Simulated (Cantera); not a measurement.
A perfectly stirred reactor is fed with C2H4 : O2 : N2 = 0.015 : 0.011 : 1 (molar parts), at 410000 Pa; it is held at 1148 K, and followed from long to short residence time.

Computed with Cantera and GRI-Mech 3.0 (53 species, 325 reactions). GRI-Mech 3.0 was tuned for natural gas; its chemistry of ethylene as a main component is partial and can be far from experiment. GRI-Mech 3.0 stops at C3 and has no aromatics, soot or wall deposition, so with more carbon than oxygen in the feed, carbon stays in small species such as C2H2 where larger ones or solid carbon would form.

Question: Predict: x(C2H4) at τ = 4.40 s; x(O2) at τ = 4.40 s; x(CH2O) at τ = 4.40 s; x(N2O) at τ = 4.40 s; x(C2H4) at τ = 61.0 ms; x(O2) at τ = 61.0 ms; x(CH2O) at τ = 61.0 ms; x(N2O) at τ = 61.0 ms.

Answer: 
| Item | Result |
|---|---|
| x(C2H4) at τ = 4.40 s | 0.00280 |
| x(O2) at τ = 4.40 s | 0.000144 |
| x(CH2O) at τ = 4.40 s | 1.09e-5 |
| x(N2O) at τ = 4.40 s | 3.27e-9 |
| x(C2H4) at τ = 61.0 ms | 0.00571 |
| x(O2) at τ = 61.0 ms | 0.00123 |
| x(CH2O) at τ = 61.0 ms | 0.000107 |
| x(N2O) at τ = 61.0 ms | 7.21e-9 |
